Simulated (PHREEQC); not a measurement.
Part of a PHREEQC output (ion-association model, phreeqc.dat) (species under 1e-09 mol/kgw left out):

```
Initial solution 1.

-----------------------------Solution composition------------------------------

	Elements           Molality       Moles

	Cl                7.900e-03   7.900e-03
	F                 1.063e-01   1.063e-01
	Si                2.700e-03   2.700e-03
	Tma               1.000e-04   1.000e-04

----------------------------Description of solution----------------------------

                                       pH  =   1.779      Charge balance
                                       pe  =   4.000
    Specific Conductance (µS/cm,  20°C)  = 5954
                        Density (g/cm³)  =   0.99939
                               Volume (L)  =   1.00310
                        Activity of water  =   0.998
                 Ionic strength (mol/kgw)  =   2.154e-02
                       Mass of water (kg)  =   1.000e+00
                 Total alkalinity (eq/kg)  =  -1.141e-01
                       Temperature (°C)  =  20.00
                  Electrical balance (eq)  =   9.178e-14
 Percent error, 100*(Cat-|An|)/(Cat+|An|)  =   0.00
                               Iterations  =  10
                                  Total H  = 1.111157e+02
                                  Total O  = 5.550622e+01

----------------------------Distribution of species----------------------------

                                               Log       Log       Log    mole V
   Species          Molality    Activity  Molality  Activity     Gamma  cm³/mol

   H+              1.874e-02   1.664e-02    -1.727    -1.779    -0.052      0.00
   H2O             5.551e+01   9.980e-01     1.744    -0.001     0.000     18.05
Cl            7.900e-03
   Cl-             7.900e-03   6.836e-03    -2.102    -2.165    -0.063     18.01
F             1.063e-01
   HF              8.326e-02   8.367e-02    -1.080    -1.077     0.002     12.26
   F-              4.244e-03   3.666e-03    -2.372    -2.436    -0.064     -1.28
   SiF6-2          2.700e-03   1.556e-03    -2.569    -2.808    -0.239     42.64
   HF2-            1.300e-03   1.129e-03    -2.886    -2.947    -0.061     21.91
Si            2.700e-03
   SiF6-2          2.700e-03   1.556e-03    -2.569    -2.808    -0.239     42.64
Tma           1.000e-04
   Tma+            1.000e-04   8.665e-05    -4.000    -4.062    -0.062     (0)

------------------------------Saturation indices-------------------------------

  Phase               SI** log IAP   log K(293 K,   1 atm)

  Chalcedony       -7.85    -11.46   -3.61  SiO2
  H2(g)           -11.60    -14.69   -3.09  H2
  H2O(g)           -1.63     -0.00    1.63  H2O
  O2(g)           -61.80    -64.65   -2.85  O2
  Quartz           -7.41    -11.46   -4.06  SiO2
  SiO2(a)          -8.71    -11.46   -2.75  SiO2

**For a gas, SI = log10(fugacity). Fugacity = pressure * phi / 1 atm.
  For ideal gases, phi = 1.
```

### Question
What share of the F does its main species hold, and what mean charge does dissolved F carry?

### Answer
HF holds 78 % of the F; over all its species the charge per F is -0.10.

No solid was allowed to form. (CH3)4N+ isn't in the database: it is added as a free cation with an ion size of 4 Å. SiF6-2 is the database's only silicon fluoride. Rows of some solids may be left out of the saturation table. The pe isn't typed and stays at its default of 4, so the indices of metals, sulfur and redox gases mean little. The printed conductance leaves out ions that have no diffusion coefficient in the database.
